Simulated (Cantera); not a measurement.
Input (Python, Cantera) and output of one run.

```python
import numpy as np
import cantera as ct

gas_names = """
    C CCL CCL2 CCL3 CCL4 CH CHCL CHCL3 CH2 CH2CL2 CH3 CH3CL CH4 C2 C2CL2 C2CL4 C2CL6 C2H C2HCL
    C2H2,acetylene C2H2,vinylidene C2H3,vinyl C2H4 C2H5 C2H6 C3 C3H3,propargyl C3H4,allene C3H4,propyne
    C3H4,cyclo- C3H5,allyl C3H6,propylene C3H6,cyclo- C3H7,n-propyl C3H7,i-propyl C3H8 C4 C4H2
    C4H4,1,3-cyclo- C4H6,butadiene C4H6,2-butyne C4H6,cyclo- C4H8,1-butene C4H8,cis2-buten
    C4H8,tr2-butene C4H8,isobutene C4H8,cyclo- C4H9,n-butyl C4H9,i-butyl C4H9,s-butyl C4H9,t-butyl
    C4H10,isobutane C4H10,n-butane C5 C5H6,1,3cyclo- C5H8,cyclo- C5H10,1-pentene C5H10,cyclo-
    C5H11,pentyl C5H11,t-pentyl C5H12,n-pentane C5H12,i-pentane CH3C(CH3)2CH3 C6H2 C6H5,phenyl C6H6
    C6H10,cyclo- C6H12,1-hexene C6H12,cyclo- C6H13,n-hexyl C7H7,benzyl C7H8 C7H14,1-heptene
    C7H15,n-heptyl C7H16,n-heptane C8H8,styrene C8H10,ethylbenz C8H16,1-octene C8H17,n-octyl
    C8H18,isooctane C8H18,n-octane C9H19,n-nonyl C10H8,naphthale C10H21,n-decyl C12H9,o-bipheny
    C12H10,bipheny CL CL2 H HCL H2 Si SiC SiC2 SiC4H12 SiCL SiCL2 SiCL3 SiCL4 SiH SiHCL3 SiH2 SiH2CL2
    SiH3 SiH3CL SiH4 Si2 Si2C Si3
""".split()
cond_names = """
    C(gr) C6H6(L) C7H8(L) C8H18(L),n-octa Si(cr) Si(L) SiC(b)
""".split()


def load(file, names, dense=False):
    # The tables refer to 1 bar. Condensed volumes are neglected.
    table = {s.name: s for s in ct.Species.list_from_file(file)}
    out = []
    for n in names:
        d = dict(table[n].input_data)
        d["thermo"] = dict(d["thermo"], **{"reference-pressure": 1e5})
        if dense:
            d["equation-of-state"] = {"model": "constant-volume", "density": "1e6 g/cm^3"}
        out.append(ct.Species.from_dict(d))
    return out


gas = ct.Solution(thermo="ideal-gas", species=load("nasa_gas.yaml", gas_names))
cond = {s.name: ct.Solution(thermo="fixed-stoichiometry", species=[s], name=s.name)
        for s in load("nasa_condensed.yaml", cond_names, dense=True)}
atoms = {
    'CCl4': {'C': 1, 'CL': 4},
    'Si': {'Si': 1},
    'H2': {'H': 2},
}
top_T = {'C(gr)': 4500, 'SiC(b)': 3050}  # K; cautious upper limits of use, not melting points


def equilibrate(T, P, feed):
    n = {}
    for name, mol in feed.items():
        for a, k in atoms[name].items():
            n[a] = n.get(a, 0.0) + k * mol
    gas.TPX = T, P, n
    mass = sum(n.values()) * gas.mean_molecular_weight
    gas.equilibrate("TP")
    valid = [c for c in cond.values() if c.min_temp <= T <= top_T.get(c.name, c.max_temp)]
    mix = ct.Mixture([(gas, mass / gas.mean_molecular_weight)] + [(c, 0.0) for c in valid])
    mix.T, mix.P = T, P
    mix.equilibrate("TP", solver="vcs", rtol=1e-11, max_steps=5000)
    return mix


results = []
T = 2025  # K
P = 13000  # Pa
for m in [0.022, 0.031, 0.039, 0.048, 0.056, 0.064, 0.073, 0.081, 0.09, 0.098, 0.11, 0.12]:
    feed = {'CCl4': 1, 'Si': m, 'H2': 0.4}  # mol
    mix = equilibrate(T, P, feed)
    results.append((T, P, feed, dict(zip(mix.species_names, mix.species_moles))))

top = {s: max(r[3][s] / sum(r[3][g] for g in gas_names) for r in results) for s in gas_names}
cols = sorted((s for s in top if top[s] > 0.001), key=lambda s: -top[s])[:5]
seen = [c for c in cond_names if any(r[3].get(c, 0) > 1e-12 for r in results)]
print("log10 of partial pressures in bar; condensed amounts in mol")
print(f"{'n(Si)':>10s}" + "".join(f"{s[:9]:>10s}" for s in cols + seen))
for T, P, feed, n in results:
    ng = sum(n[g] for g in gas_names)
    print(f"{feed['Si']:10.4g}" + "".join(f"{np.log10(max(n[s] / ng * P / 1e5, 1e-99)):10.3f}" for s in cols)
          + "".join(f"{n.get(c, 0):10.4g}" for c in seen))
```

Output:

```
log10 of partial pressures in bar; condensed amounts in mol
     n(Si)        CL       HCL       CL2     SiCL4     SiCL3     C(gr)
     0.022    -1.053    -1.540    -1.924    -3.132    -4.291    0.9995
     0.031    -1.055    -1.537    -1.928    -2.980    -4.138    0.9995
     0.039    -1.057    -1.535    -1.932    -2.879    -4.034    0.9995
     0.048    -1.059    -1.532    -1.936    -2.786    -3.940    0.9995
     0.056    -1.061    -1.530    -1.940    -2.717    -3.869    0.9995
     0.064    -1.063    -1.528    -1.943    -2.657    -3.807    0.9995
     0.073    -1.065    -1.525    -1.948    -2.597    -3.745    0.9995
     0.081    -1.067    -1.523    -1.951    -2.550    -3.696    0.9995
      0.09    -1.069    -1.520    -1.956    -2.501    -3.645    0.9995
     0.098    -1.071    -1.518    -1.960    -2.462    -3.604    0.9995
      0.11    -1.074    -1.514    -1.966    -2.408    -3.547    0.9995
      0.12    -1.077    -1.511    -1.971    -2.368    -3.504    0.9995
```

These are equilibrium values from Cantera (NASA tables, ideal gas, pure condensed phases), not measurements of a reactor. The tables' values for SiCl3 are old estimates; treat these amounts as uncertain.
